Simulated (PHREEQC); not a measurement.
**Brine: speciation**

Make-up at 75 °C: 0.27 mol/kgw Na2SO4, 0.27 mol/kgw MgSO4 and 4.8 mol/kgw HCl. Closed to the air; pH follows from the charge balance.

Model: Pitzer model, pitzer.dat, run in PHREEQC.

**Question.** Give the saturation index SI = log(IAP/K) of Halite (NaCl), MgCl2_4H2O (MgCl2:4H2O), Thenardite (Na2SO4), before anything precipitates. Which could form?

**Answer.** Halite -0.86; MgCl2_4H2O -5.13; Thenardite -3.27. All of them are undersaturated. (pH -1.55.)

In brines, pH and single-ion activities rest on the MacInnes convention. Away from 25 °C the constants follow the database's enthalpies or fits; those with neither stay at their 25 °C values.
